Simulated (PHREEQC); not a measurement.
PHREEQC input (ion-association model, phreeqc.dat):

```
SOLUTION 1
  temp 25
  units mol/kgw
  pH 7 charge
  F 0.012083
  K 8.3e-05
  Si 1.4e-05
  Cl 5.5e-05
END
```

Output:

```
Initial solution 1.

-----------------------------Solution composition------------------------------

	Elements           Molality       Moles

	Cl                5.500e-05   5.500e-05
	F                 1.208e-02   1.208e-02
	K                 8.300e-05   8.300e-05
	Si                1.400e-05   1.400e-05

----------------------------Description of solution----------------------------

                                       pH  =   2.597      Charge balance
                                       pe  =   4.000
    Specific Conductance (µS/cm,  25°C)  = 1043
                        Density (g/cm³)  =   0.99717
                               Volume (L)  =   1.00308
                        Activity of water  =   1.000
                 Ionic strength (mol/kgw)  =   2.768e-03
                       Mass of water (kg)  =   1.000e+00
                 Total alkalinity (eq/kg)  =  -1.206e-02
                       Temperature (°C)  =  25.00
                  Electrical balance (eq)  =  -2.103e-16
 Percent error, 100*(Cat-|An|)/(Cat+|An|)  =  -0.00
                               Iterations  =  20
                                  Total H  = 1.110244e+02
                                  Total O  = 5.550622e+01

----------------------------Distribution of species----------------------------

                                               Log       Log       Log    mole V
   Species          Molality    Activity  Molality  Activity     Gamma  cm³/mol

   H+              2.671e-03   2.532e-03    -2.573    -2.597    -0.023      0.00
   OH-             4.236e-12   3.996e-12   -11.373   -11.398    -0.025     -4.09
   H2O             5.551e+01   9.997e-01     1.744    -0.000     0.000     18.07
Cl            5.500e-05
   Cl-             5.500e-05   5.190e-05    -4.260    -4.285    -0.025     18.09
F             1.208e-02
   HF              9.236e-03   9.242e-03    -2.034    -2.034     0.000     12.50
   F-              2.580e-03   2.434e-03    -2.588    -2.614    -0.025     -1.30
   HF2-            9.143e-05   8.631e-05    -4.039    -4.064    -0.025     22.08
   SiF6-2          1.400e-05   1.115e-05    -4.854    -4.953    -0.099     42.65
H(0)          9.072e-17
   H2              4.536e-17   4.539e-17   -16.343   -16.343     0.000     28.61
K             8.300e-05
   K+              8.300e-05   7.831e-05    -4.081    -4.106    -0.025      9.03
O(0)          0.000e+00
   O2              0.000e+00   0.000e+00   -59.694   -59.694     0.000     30.40
Si            1.400e-05
   SiF6-2          1.400e-05   1.115e-05    -4.854    -4.953    -0.099     42.65
   H4SiO4          8.609e-10   8.615e-10    -9.065    -9.065     0.000     52.08
   H3SiO4-         5.315e-17   5.017e-17   -16.274   -16.300    -0.025     27.99
   H2SiO4-2        1.689e-27   1.348e-27   -26.772   -26.870    -0.098     (0)

------------------------------Saturation indices-------------------------------

  Phase               SI** log IAP   log K(298 K,   1 atm)

  Chalcedony       -5.51     -9.06   -3.55  SiO2
  H2(g)           -13.24    -16.34   -3.10  H2
  H2O(g)           -1.50     -0.00    1.50  H2O
  O2(g)           -56.80    -59.69   -2.89  O2
  Quartz           -5.08     -9.06   -3.98  SiO2
  SiO2(a)          -6.35     -9.06   -2.71  SiO2
  Sylvite          -9.29     -8.39    0.90  KCl

**For a gas, SI = log10(fugacity). Fugacity = pressure * phi / 1 atm.
  For ideal gases, phi = 1.
```

Precipitation was switched off in this run. SiF6-2 is the database's only silicon fluoride. Rows of some solids may be left out of the saturation table. The pe isn't typed and stays at its default of 4, so the indices of metals, sulfur and redox gases mean little. The printed conductance leaves out ions that have no diffusion coefficient in the database.
